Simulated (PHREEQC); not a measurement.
Part of a PHREEQC output (ion-association model, wateq4f.dat) (species under 1e-09 mol/kgw left out):

```
Initial solution 1.

-----------------------------Solution composition------------------------------

	Elements           Molality       Moles

	B                 1.500e-02   1.500e-02
	C(4)              8.000e-04   8.000e-04
	Na                1.600e-03   1.600e-03
	Tma               3.200e-04   3.200e-04

----------------------------Description of solution----------------------------

                                       pH  =   8.168      Charge balance
                                       pe  =   4.000
                        Activity of water  =   1.000
                 Ionic strength (mol/kgw)  =   1.925e-03
                       Mass of water (kg)  =   1.000e+00
                 Total alkalinity (eq/kg)  =   1.920e-03
                       Total CO2 (mol/kg)  =   8.000e-04
                       Temperature (°C)  =  20.00
                  Electrical balance (eq)  =  -3.658e-13
 Percent error, 100*(Cat-|An|)/(Cat+|An|)  =  -0.00
                               Iterations  =   6
                                  Total H  = 1.110571e+02
                                  Total O  = 5.555361e+01

----------------------------Distribution of species----------------------------

                                               Log       Log       Log    mole V
   Species          Molality    Activity  Molality  Activity     Gamma  cm³/mol

   OH-             1.049e-06   9.988e-07    -5.979    -6.001    -0.021     (0)
   H+              7.109e-09   6.795e-09    -8.148    -8.168    -0.020      0.00
   H2O             5.551e+01   9.997e-01     1.744    -0.000     0.000     18.05
B             1.500e-02
   H3BO3           1.387e-02   1.388e-02    -1.858    -1.858     0.000     (0)
   H2BO3-          1.125e-03   1.071e-03    -2.949    -2.970    -0.021     (0)
C(4)          8.000e-04
   HCO3-           7.815e-04   7.453e-04    -3.107    -3.128    -0.021     (0)
   CO2             1.220e-05   1.220e-05    -4.914    -4.913     0.000     (0)
   CO3-2           5.584e-06   4.619e-06    -5.253    -5.335    -0.082     (0)
   NaHCO3          6.386e-07   6.389e-07    -6.195    -6.195     0.000     (0)
   NaCO3-          1.064e-07   1.015e-07    -6.973    -6.994    -0.021     (0)
Na            1.600e-03
   Na+             1.599e-03   1.524e-03    -2.796    -2.817    -0.021     (0)
   NaHCO3          6.386e-07   6.389e-07    -6.195    -6.195     0.000     (0)
   NaCO3-          1.064e-07   1.015e-07    -6.973    -6.994    -0.021     (0)
Tma           3.200e-04
   Tma+            3.200e-04   3.049e-04    -3.495    -3.516    -0.021     (0)

------------------------------Saturation indices-------------------------------

  Phase               SI** log IAP   log K(293 K,   1 atm)

  CO2(g)           -3.51     -4.91   -1.41  CO2
  H2(g)           -24.34    -27.46   -3.13  H2
  H2O(g)           -1.64     -0.00    1.64  H2O
  Nahcolite        -5.35     -5.94   -0.59  NaHCO3
  Natron           -9.46    -10.97   -1.51  Na2CO3:10H2O
  O2(g)           -36.24    -39.09   -2.85  O2
  Thermonatrite   -11.13    -10.97    0.16  Na2CO3:H2O
  Trona           -16.34    -16.91   -0.57  NaHCO3:Na2CO3:2H2O

**For a gas, SI = log10(fugacity). Fugacity = pressure * phi / 1 atm.
  For ideal gases, phi = 1.
```

Problem. What share of the B does its main species hold, and what mean charge does dissolved B carry?

Solution. H3BO3 holds 92 % of the B; over all its species the charge per B is -0.08.

Precipitation was switched off in this run. Complexes and solids missing from the database can't appear. (CH3)4N+ isn't in the database: it is added as a free cation with an ion size of 4 Å. Rows of some solids may be left out of the saturation table. The pe isn't typed and stays at its default of 4, so the indices of metals, sulfur and redox gases mean little.
